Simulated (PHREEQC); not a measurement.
PHREEQC input (ion-association model, wateq4f.dat):

```
SOLUTION 1
  temp 70
  units mmol/kgw
  pH 7 charge
  S(6) 0.711
  Ca 0.65
  F 0.11
  Na 0.11
  Mg 0.061
END
```

Output (species under 1e-12 mol/kgw left out):

```
Initial solution 1.

-----------------------------Solution composition------------------------------

	Elements           Molality       Moles

	Ca                6.500e-04   6.500e-04
	F                 1.100e-04   1.100e-04
	Mg                6.100e-05   6.100e-05
	Na                1.100e-04   1.100e-04
	S(6)              7.110e-04   7.110e-04

----------------------------Description of solution----------------------------

                                       pH  =   6.486      Charge balance
                                       pe  =   4.000
                        Activity of water  =   1.000
                 Ionic strength (mol/kgw)  =   2.641e-03
                       Mass of water (kg)  =   1.000e+00
                 Total alkalinity (eq/kg)  =  -6.853e-18
                       Temperature (°C)  =  70.00
                  Electrical balance (eq)  =  -2.163e-15
 Percent error, 100*(Cat-|An|)/(Cat+|An|)  =  -0.00
                               Iterations  =   4
                                  Total H  = 1.110124e+02
                                  Total O  = 5.550906e+01

----------------------------Distribution of species----------------------------

                                               Log       Log       Log    mole V
   Species          Molality    Activity  Molality  Activity     Gamma  cm³/mol

   OH-             5.021e-07   4.718e-07    -6.299    -6.326    -0.027     (0)
   H+              3.459e-07   3.267e-07    -6.461    -6.486    -0.025      0.00
   H2O             5.551e+01   1.000e+00     1.744    -0.000     0.000     18.43
Ca            6.500e-04
   Ca+2            5.836e-04   4.581e-04    -3.234    -3.339    -0.105     (0)
   CaSO4           6.533e-05   6.537e-05    -4.185    -4.185     0.000     (0)
   CaF+            1.073e-06   1.010e-06    -5.969    -5.996    -0.026     (0)
   CaHSO4+         2.856e-10   2.685e-10    -9.544    -9.571    -0.027     (0)
   CaOH+           2.470e-10   2.327e-10    -9.607    -9.633    -0.026     (0)
F             1.100e-04
   F-              1.082e-04   1.017e-04    -3.966    -3.993    -0.027     (0)
   CaF+            1.073e-06   1.010e-06    -5.969    -5.996    -0.026     (0)
   MgF+            5.515e-07   5.188e-07    -6.258    -6.285    -0.027     (0)
   HF              1.196e-07   1.196e-07    -6.922    -6.922     0.000     (0)
   NaF             6.032e-09   6.036e-09    -8.220    -8.219     0.000     (0)
   HF2-            5.667e-11   5.325e-11   -10.247   -10.274    -0.027     (0)
Mg            6.100e-05
   Mg+2            4.833e-05   3.802e-05    -4.316    -4.420    -0.104     (0)
   MgSO4           1.210e-05   1.211e-05    -4.917    -4.917     0.000     (0)
   MgF+            5.515e-07   5.188e-07    -6.258    -6.285    -0.027     (0)
   MgOH+           1.531e-08   1.443e-08    -7.815    -7.841    -0.026     (0)
Na            1.100e-04
   Na+             1.096e-04   1.031e-04    -3.960    -3.987    -0.027     (0)
   NaSO4-          3.492e-07   3.287e-07    -6.457    -6.483    -0.026     (0)
   NaF             6.032e-09   6.036e-09    -8.220    -8.219     0.000     (0)
S(6)          7.110e-04
   SO4-2           6.332e-04   4.964e-04    -3.198    -3.304    -0.106     (0)
   CaSO4           6.533e-05   6.537e-05    -4.185    -4.185     0.000     (0)
   MgSO4           1.210e-05   1.211e-05    -4.917    -4.917     0.000     (0)
   NaSO4-          3.492e-07   3.287e-07    -6.457    -6.483    -0.026     (0)
   HSO4-           5.183e-08   4.875e-08    -7.285    -7.312    -0.027     (0)
   CaHSO4+         2.856e-10   2.685e-10    -9.544    -9.571    -0.027     (0)

------------------------------Saturation indices-------------------------------

  Phase               SI** log IAP   log K(343 K,   1 atm)

  Brucite          -5.68      8.55   14.24  Mg(OH)2
  Epsomite         -5.86     -7.72   -1.87  MgSO4:7H2O
  Fluorite         -1.07    -11.32  -10.25  CaF2
  Gypsum           -1.95     -6.64   -4.69  CaSO4:2H2O
  H2(g)           -20.97    -24.29   -3.32  H2
  H2O(g)           -0.50     -0.00    0.50  H2O
  Mirabilite      -11.99    -11.28    0.71  Na2SO4:10H2O
  O2(g)           -28.09    -31.18   -3.09  O2
  Portlandite     -10.19      9.63   19.82  Ca(OH)2
  Thenardite      -11.04    -11.28   -0.23  Na2SO4

**For a gas, SI = log10(fugacity). Fugacity = pressure * phi / 1 atm.
  For ideal gases, phi = 1.
```

Precipitation was switched off in this run. At this temperature some constants are extrapolated from 25 °C, and those without enthalpy data are left unchanged. Rows of some solids may be left out of the saturation table. The pe isn't typed and stays at its default of 4, so the indices of metals, sulfur and redox gases mean little. Solids whose constants lack an enthalpy keep their 25 °C log K in the table.
